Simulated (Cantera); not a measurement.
A perfectly stirred reactor is fed with 0.0773 % C₂H₄, 0.881 % O₂, 99.0 % N₂, equivalence ratio 0.26, at 10.0 bar; it is held at 1050 K, and followed from long to short residence time.

Model: GRI-Mech 3.0 (53 species, 325 reactions), integrated in Cantera. GRI-Mech 3.0 was tuned for natural gas; its chemistry of ethylene as a main component is partial and can be far from experiment.

One state of this run: x C₂H₄ = 6.96e-5; x O₂ = 0.00704; x CH₂CO = 1.79e-5; x HCO = 1.84e-10; x H = 1.09e-8. x: mole fraction; the columns are a selection and need not sum to one.

Which value of τ (s) does it belong to?
(A) 0.28
(B) 1.6
(C) 8.7
(D) 0.12

A, 0.28
